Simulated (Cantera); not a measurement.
A Cantera script and what it prints.

```python
import numpy as np
import cantera as ct

gas_names = """
    H H2 N NH NH2 NH3 N2 N2H2 N2H4 Ti
""".split()
cond_names = """
    Ti(a) Ti(b) Ti(L) TiN(s) TiN(L)
""".split()


# ... load() reads the species with a 1 bar reference pressure and builds the phases ...
atoms = {
    'TiN': {'Ti': 1, 'N': 1},
    'H2': {'H': 2},
}
top_T = {}  # K; cautious upper limits of use, not melting points


# ... equilibrate(T, P, feed) seeds the gas with the atoms and calls Mixture.equilibrate('TP', solver="vcs", rtol=1e-11, max_steps=5000) ...
results = []
feed = {'TiN': 1, 'H2': 2}  # mol
T = 1550  # K
P = 1000  # Pa
mix = equilibrate(T, P, feed)
results.append((T, P, feed, dict(zip(mix.species_names, mix.species_moles))))
print(gas.report(threshold=1e-06))
for i in range(1, mix.n_phases):
    print(f"{mix.phase(i).name:16s} {mix.phase_moles(i):12.5e} mol")
```

Result:

```
       temperature   1550 K
          pressure   1000 Pa
           density   0.00015641 kg/m^3
  mean mol. weight   2.0157 kg/kmol
   phase of matter   gas

                          1 kg             1 kmol
                     ---------------   ---------------
          enthalpy        1.8863e+07        3.8021e+07  J
   internal energy        1.2469e+07        2.5134e+07  J
           entropy        1.0828e+05        2.1826e+05  J/K
    Gibbs function       -1.4897e+08       -3.0028e+08  J
 heat capacity c_p             16150             32554  J/K
 heat capacity c_v             12025             24239  J/K

                      mass frac. Y      mole frac. X     chem. pot. / RT
                     ---------------   ---------------   ---------------
                 H        0.00015748         0.0003149           -11.652
                H2           0.99984           0.99969           -23.304
     [   +8 minor]        4.5336e-07        2.2173e-08

Ti(b)             0.00000e+00 mol
TiN(s)            1.00000e+00 mol
```

Equilibrium computed with Cantera from the NASA thermochemical tables; the gas is ideal and each condensed phase is pure. TiN: taken at fixed stoichiometry.
